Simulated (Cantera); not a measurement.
Charge: 1 mol CH₃SiCl₃, 0.13 mol C₂H₄, 690 mol H₂, 0.13 mol HCl.

These are equilibrium values from Cantera (NASA tables, ideal gas, pure condensed phases), not measurements of a reactor. Candidate condensed phases: C, C₆H₆, C₇H₈, C₈H₁₈, Si, SiC; 109 gas species. The feed counts by its element totals alone. The tables' values for SiCl₃ are old estimates. Kinetics and transport are ignored.

**Question.** What condenses at these points (T in K, P in Pa): (1325, 560); (1125, 100000); (1025, 3200); (1025, 240); (1175, 100)?

**Answer.** 
```
T (K)  P in Pa  condensed phases  Si condensed (%)
-----  -------  ----------------  ----------------
1325       560           C + SiC             100.0
1125    100000               SiC              98.2
1025      3200               SiC             100.0
1025       240           C + SiC             100.0
1175       100           C + SiC             100.0
```
